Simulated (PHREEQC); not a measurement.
KOH is added in steps, without added water, to 1 kg of water holding 0.028 mol/kgw CdCl2, at 25 °C. O2 is buffered at 0.21 atm. CO2 from the air is kept out. No solid was allowed to form.

Base run: PHREEQC, ion-association model, wateq4f.dat. Each further column changes one thing. The table gives pH.

```
KOH added (mol)   base  0.00077 mol/kgw Fe(NO3)3 added  diluted 2-fold with water  solids may form
---------------  -----  ------------------------------  -------------------------  ---------------
0                 5.64                            3.18                       5.80             5.64
0.005075          9.01                            8.67                       9.44             7.46
0.009425          9.36                            9.16                       9.92             7.55
0.0145            9.67                            9.51                      10.47             7.69
0.01957           9.97                            9.80                      10.98             7.90
0.02392          10.24                           10.05                      11.33             8.21
0.029            10.59                           10.38                      11.62             8.55
```

In at least one series the solution becomes supersaturated in solids that the run did not let form, among them Cd(OH)2, CdOHCl.  Solids allowed in the column 'solids may form': Cd(OH)2, CdOHCl.
